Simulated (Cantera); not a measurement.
A perfectly stirred reactor is fed with 2.76 % C₂H₄, 16.2 % O₂, 81.0 % N₂, equivalence ratio 0.51, at 1.28 atm; it is adiabatic with a 450 K inlet, and is followed from long to short residence time, starting on the burning branch (τ in s: 0.031, 0.019, 0.011, 0.0064, 0.0038, 0.0022, 0.0013, 0.00077, 0.00046, 0.00027, 0.00016, 9.3e-05).

Detailed kinetics in Cantera: GRI-Mech 3.0 (53 species, 325 reactions). GRI-Mech 3.0 was tuned for natural gas; its chemistry of ethylene as a main component is partial and can be far from experiment.

x: mole fraction; the columns are a selection and need not sum to one.

```tsv
τ (s)	T (K)	x C₂H₄	x O₂	x CH₂CO	x C₂H₂	x HO₂	x NO	x HCN
0.031	1504	1.99e-5	0.0797	1.26e-5	1.99e-6	?	3.30e-6	2.08e-9
0.019	1499	2.59e-5	0.0798	1.67e-5	2.21e-6	?	2.83e-6	2.25e-9
0.011	1493	3.49e-5	0.0801	2.25e-5	2.50e-6	?	2.40e-6	2.58e-9
0.0064	1484	4.73e-5	0.0805	3.02e-5	2.84e-6	?	2.08e-6	3.23e-9
0.0038	1472	6.44e-5	0.0810	3.98e-5	3.28e-6	?	1.85e-6	4.38e-9
0.0022	1453	9.19e-5	0.0819	5.32e-5	3.94e-6	?	1.65e-6	6.56e-9
0.0013	1429	0.000137	0.0832	7.18e-5	5.02e-6	?	1.42e-6	1.02e-8
0.00077	1392	0.000228	0.0854	0.000103	7.24e-6	?	1.04e-6	1.59e-8
0.00046	1310	0.000628	0.0911	0.000210	1.72e-5	?	3.23e-7	2.12e-8
0.00027	450	0.0276	0.162	<1e-12	<1e-12	<1e-12	<1e-12	<1e-12
0.00016	450	0.0276	0.162	<1e-12	<1e-12	<1e-12	<1e-12	<1e-12
9.3e-5	450	0.0276	0.162	<1e-12	<1e-12	<1e-12	<1e-12	<1e-12
```

Question: Some entries are withheld; supply them.

Answer: 
- 0.031, x HO₂: 6.57e-6
- 0.019, x HO₂: 8.66e-6
- 0.011, x HO₂: 1.17e-5
- 0.0064, x HO₂: 1.55e-5
- 0.0038, x HO₂: 2.03e-5
- 0.0022, x HO₂: 2.69e-5
- 0.0013, x HO₂: 3.56e-5
- 0.00077, x HO₂: 4.92e-5
- 0.00046, x HO₂: 8.89e-5
